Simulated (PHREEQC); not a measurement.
PHREEQC input (ion-association model, wateq4f.dat):

```
SOLUTION 1
  temp 25
  units mol/kgw
  pH 7 charge
  N(5) 1.14
  Cu(2) 0.57
  B 0.0055
  F 0.022
  Cl 0.051
  K 0.051
  C(4) 1 CO2(g) 0
END
```

Output (species under 1e-10 mol/kgw left out):

```
Initial solution 1.

-----------------------------Solution composition------------------------------

	Elements           Molality       Moles

	B                 5.500e-03   5.500e-03
	C(4)              2.295e-02   2.295e-02  Equilibrium with CO2(g)
	Cl                5.100e-02   5.100e-02
	Cu(2)             5.700e-01   5.700e-01
	F                 2.200e-02   2.200e-02
	K                 5.100e-02   5.100e-02
	N(5)              1.140e+00   1.140e+00

----------------------------Description of solution----------------------------

                                       pH  =   2.316      Charge balance
                                       pe  =   4.000
                        Activity of water  =   0.969
                 Ionic strength (mol/kgw)  =   1.744e+00
                       Mass of water (kg)  =   1.000e+00
                 Total alkalinity (eq/kg)  =  -2.200e-02
                       Total CO2 (mol/kg)  =   2.295e-02
                       Temperature (°C)  =  25.00
                  Electrical balance (eq)  =   1.600e-13
 Percent error, 100*(Cat-|An|)/(Cat+|An|)  =   0.00
                               Iterations  =  11
                                  Total H  = 1.110251e+02
                                  Total O  = 5.897571e+01

----------------------------Distribution of species----------------------------

                                               Log       Log       Log    mole V
   Species          Molality    Activity  Molality  Activity     Gamma  cm³/mol

   H+              6.633e-03   4.834e-03    -2.178    -2.316    -0.137      0.00
   H2O             5.551e+01   9.687e-01     1.744    -0.014     0.000     18.07
B             5.500e-03
   BF4-            4.041e-03   1.920e-03    -2.394    -2.717    -0.323     (0)
   H3BO3           9.079e-04   1.356e-03    -3.042    -2.868     0.174     (0)
   BF3OH-          4.020e-04   1.910e-04    -3.396    -3.719    -0.323     (0)
   BF2(OH)2-       1.486e-04   7.060e-05    -3.828    -4.151    -0.323     (0)
   BF(OH)3-        5.618e-07   2.670e-07    -6.250    -6.573    -0.323     (0)
   H2BO3-          3.397e-10   1.614e-10    -9.469    -9.792    -0.323     (0)
C(4)          2.295e-02
   CO2             2.279e-02   3.405e-02    -1.642    -1.468     0.174     (0)
   CuHCO3+         1.601e-04   1.517e-04    -3.796    -3.819    -0.023     (0)
   HCO3-           4.826e-06   3.034e-06    -5.316    -5.518    -0.201     (0)
   CuCO3           1.055e-08   1.577e-08    -7.977    -7.802     0.174     (0)
Cl            5.100e-02
   Cl-             4.003e-02   2.297e-02    -1.398    -1.639    -0.241     (0)
   CuCl+           1.087e-02   6.165e-03    -1.964    -2.210    -0.246     (0)
   CuCl2           5.090e-05   7.604e-05    -4.293    -4.119     0.174     (0)
   CuCl3-          1.092e-08   6.196e-09    -7.962    -8.208    -0.246     (0)
Cu(2)         5.700e-01
   Cu+2            5.580e-01   9.974e-02    -0.253    -1.001    -0.748     (0)
   CuCl+           1.087e-02   6.165e-03    -1.964    -2.210    -0.246     (0)
   CuF+            9.472e-04   8.974e-04    -3.024    -3.047    -0.023     (0)
   CuHCO3+         1.601e-04   1.517e-04    -3.796    -3.819    -0.023     (0)
   CuCl2           5.090e-05   7.604e-05    -4.293    -4.119     0.174     (0)
   CuOH+           3.523e-07   1.999e-07    -6.453    -6.699    -0.246     (0)
   Cu2(OH)2+2      2.169e-08   1.748e-08    -7.664    -7.758    -0.094     (0)
   CuCl3-          1.092e-08   6.196e-09    -7.962    -8.208    -0.246     (0)
   CuCO3           1.055e-08   1.577e-08    -7.977    -7.802     0.174     (0)
F             2.200e-02
   BF4-            4.041e-03   1.920e-03    -2.394    -2.717    -0.323     (0)
   HF              2.400e-03   3.585e-03    -2.620    -2.445     0.174     (0)
   CuF+            9.472e-04   8.974e-04    -3.024    -3.047    -0.023     (0)
   F-              9.153e-04   4.945e-04    -3.038    -3.306    -0.267     (0)
   BF3OH-          4.020e-04   1.910e-04    -3.396    -3.719    -0.323     (0)
   BF2(OH)2-       1.486e-04   7.060e-05    -3.828    -4.151    -0.323     (0)
   H2F2            2.242e-05   3.350e-05    -4.649    -4.475     0.174     (0)
   HF2-            1.259e-05   6.802e-06    -4.900    -5.167    -0.267     (0)
   BF(OH)3-        5.618e-07   2.670e-07    -6.250    -6.573    -0.323     (0)
K             5.100e-02
   K+              5.100e-02   2.926e-02    -1.292    -1.534    -0.241     (0)
N(5)          1.140e+00
   NO3-            1.140e+00   5.811e-01     0.057    -0.236    -0.293     (0)

------------------------------Saturation indices-------------------------------

  Phase               SI** log IAP   log K(298 K,   1 atm)

  Atacamite        -4.08      3.26    7.34  Cu2(OH)3Cl
  Azurite          -8.55     -4.80    3.75  Cu3(OH)2(CO3)2
  CO2(g)           -0.00     -1.47   -1.47  CO2
  Cu(OH)2          -5.04      3.60    8.64  Cu(OH)2
  Cu2(OH)3NO3      -4.57      4.67    9.24  Cu2(OH)3NO3
  CuCO3            -4.90    -14.53   -9.63  CuCO3
  CuF2             -6.99     -7.61   -0.62  CuF2
  CuF2:2H2O        -3.09     -7.64   -4.55  CuF2:2H2O
  H2(g)           -12.63    -15.78   -3.15  H2
  H2O(g)           -1.52     -0.01    1.51  H2O
  Malachite        -5.75     -0.60    5.15  Cu2(OH)2CO3
  Melanothallite   -8.01     -4.28    3.73  CuCl2
  O2(g)           -57.95    -60.84   -2.89  O2
  Tenorite         -4.00      3.62    7.62  CuO

**For a gas, SI = log10(fugacity). Fugacity = pressure * phi / 1 atm.
  For ideal gases, phi = 1.
```

No solid was allowed to form. The ionic strength is past about 0.7 mol/kgw, beyond the range of this activity model, so the values are rough. Real BF4- forms and hydrolyses slowly; the run takes it at equilibrium. Rows of some solids may be left out of the saturation table. The pe isn't typed and stays at its default of 4, so the indices of metals, sulfur and redox gases mean little.
